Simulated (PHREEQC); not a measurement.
**Nickel, zinc or cadmium bath (model solution)**

Consider water at 25 °C with 0.025 mol Ni(NO3)2, 0.018 mol KCl and 0.0012 mol MnSO4 per kg of water. Closed to the air; pH follows from the charge balance.

The numbers come from PHREEQC with the ion-association model, wateq4f.dat.

### Question
Give the saturation index SI = log(IAP/K) of Morenosite (NiSO4:7H2O), Ni(OH)2 (Ni(OH)2), before anything precipitates. Which could form?

### Answer
Morenosite -3.27; Ni(OH)2 -0.96. All of them are undersaturated. (pH 5.94.)
